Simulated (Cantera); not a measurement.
An adiabatic, constant-pressure homogeneous reactor starts with CH₄ : H₂ : O₂ : N₂ = 1 : 0.11 : 2.06 : 18.9 (molar parts), equivalence ratio 1.00, at 1300 K and 7500 Torr. Integrator tolerance rtol = 1e-08.

Cantera simulation using GRI-Mech 3.0 (53 species, 325 reactions); the numbers are that mechanism's predictions, not measurements.

Problem. What does this change do: initial temperature 1300 to 1125 K?

Solution. 
```
quantity                                                              before                                      after
---------------------------------  -----------------------------------------  -----------------------------------------
time of steepest temperature rise                                    1.52 ms                                    6.66 ms
temperature at 0.200 s                                                2257 K                                     2114 K
equilibrium temperature                                               2257 K                                     2113 K
x(CH₄) at 0.200 s                      <1e-12 (gas-phase equilibrium <1e-12)      <1e-12 (gas-phase equilibrium <1e-12)
x(H₂) at 0.200 s                     0.00124 (gas-phase equilibrium 0.00124)  0.000645 (gas-phase equilibrium 0.000667)
x(O₂) at 0.200 s                     0.00150 (gas-phase equilibrium 0.00150)  0.000933 (gas-phase equilibrium 0.000862)
x(NO) at 0.200 s                     0.00126 (gas-phase equilibrium 0.00126)  0.000472 (gas-phase equilibrium 0.000690)
x(CH₂O) at 0.200 s                 1.53e-11 (gas-phase equilibrium 1.53e-11)  3.87e-12 (gas-phase equilibrium 4.13e-12)
x(H₂O₂) at 0.200 s                   4.54e-8 (gas-phase equilibrium 4.54e-8)    2.43e-8 (gas-phase equilibrium 2.33e-8)
```

Problem. What does this change do: initial temperature 1300 to 973 K?

Solution. 
```csv
quantity,before,after
time of steepest temperature rise,1.52 ms,55.2 ms
temperature at 0.200 s,2257 K,1986 K
equilibrium temperature,2257 K,1985 K
x(CH₄) at 0.200 s,<1e-12 (gas-phase equilibrium <1e-12),<1e-12 (gas-phase equilibrium <1e-12)
x(H₂) at 0.200 s,0.00124 (gas-phase equilibrium 0.00124),0.000315 (gas-phase equilibrium 0.000344)
x(O₂) at 0.200 s,0.00150 (gas-phase equilibrium 0.00150),0.000627 (gas-phase equilibrium 0.000515)
x(NO) at 0.200 s,0.00126 (gas-phase equilibrium 0.00126),5.95e-5 (gas-phase equilibrium 0.000381)
x(CH₂O) at 0.200 s,1.53e-11 (gas-phase equilibrium 1.53e-11),<1e-12 (gas-phase equilibrium 1.02e-12)
x(H₂O₂) at 0.200 s,4.54e-8 (gas-phase equilibrium 4.54e-8),1.34e-8 (gas-phase equilibrium 1.21e-8)
```
Below about 1000 K GRI-Mech 3.0 lacks low-temperature oxidation paths.
